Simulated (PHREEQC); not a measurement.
PHREEQC input (ion-association model, wateq4f.dat):

```
SOLUTION_SPECIES
  PO4-3 + 3H+ = H3PO4  # constants of phreeqc.dat
    -log_k 21.721
    -delta_h -10.1 kJ
SOLUTION 1
  temp 90
  units mol/kgw
  pH 7 charge
  F 0.16
  P 0.13
  K 0.26
END
```

Output (species under 1e-10 mol/kgw left out):

```
Initial solution 1.

-----------------------------Solution composition------------------------------

	Elements           Molality       Moles

	F                 1.600e-01   1.600e-01
	K                 2.600e-01   2.600e-01
	P                 1.300e-01   1.300e-01

----------------------------Description of solution----------------------------

                                       pH  =   4.324      Charge balance
                                       pe  =   4.000
                        Activity of water  =   0.991
                 Ionic strength (mol/kgw)  =   2.607e-01
                       Mass of water (kg)  =   1.000e+00
                 Total alkalinity (eq/kg)  =  -3.000e-02
                       Temperature (°C)  =  90.00
                  Electrical balance (eq)  =  -9.566e-11
 Percent error, 100*(Cat-|An|)/(Cat+|An|)  =  -0.00
                               Iterations  =   8
                                  Total H  = 1.113024e+02
                                  Total O  = 5.602622e+01

----------------------------Distribution of species----------------------------

                                               Log       Log       Log    mole V
   Species          Molality    Activity  Molality  Activity     Gamma  cm³/mol

   H+              6.205e-05   4.744e-05    -4.207    -4.324    -0.117      0.00
   OH-             1.189e-08   7.753e-09    -7.925    -8.111    -0.186     (0)
   H2O             5.551e+01   9.908e-01     1.744    -0.004     0.000     18.66
F             1.600e-01
   F-              1.202e-01   7.839e-02    -0.920    -1.106    -0.186     (0)
   HF              1.926e-02   2.046e-02    -1.715    -1.689     0.026     (0)
   HF2-            1.017e-02   6.631e-03    -1.993    -2.178    -0.186     (0)
   H2F2            7.634e-05   8.106e-05    -4.117    -4.091     0.026     (0)
K             2.600e-01
   K+              2.599e-01   1.710e-01    -0.585    -0.767    -0.182     (0)
   KHPO4-          7.538e-05   5.286e-05    -4.123    -4.277    -0.154     (0)
P             1.300e-01
   H2PO4-          1.281e-01   8.983e-02    -0.892    -1.047    -0.154     (0)
   H3PO4           1.116e-03   1.186e-03    -2.952    -2.926     0.026     (0)
   HPO4-2          6.914e-04   1.585e-04    -3.160    -3.800    -0.640     (0)
   KHPO4-          7.538e-05   5.286e-05    -4.123    -4.277    -0.154     (0)
   PO4-3           1.203e-10   4.376e-12    -9.920   -11.359    -1.439     (0)

------------------------------Saturation indices-------------------------------

  Phase               SI** log IAP   log K(363 K,   1 atm)

  H2(g)           -16.65    -20.03   -3.38  H2
  H2O(g)           -0.13     -0.00    0.13  H2O
  O2(g)           -32.00    -35.11   -3.11  O2

**For a gas, SI = log10(fugacity). Fugacity = pressure * phi / 1 atm.
  For ideal gases, phi = 1.
```

Precipitation was switched off in this run. H3PO4, which wateq4f.dat lacks, is added to it with the constant of phreeqc.dat. Constants without temperature data keep their 25 °C values here. Rows of some solids may be left out of the saturation table. The pe isn't typed and stays at its default of 4, so the indices of metals, sulfur and redox gases mean little. Solids whose constants lack an enthalpy keep their 25 °C log K in the table.
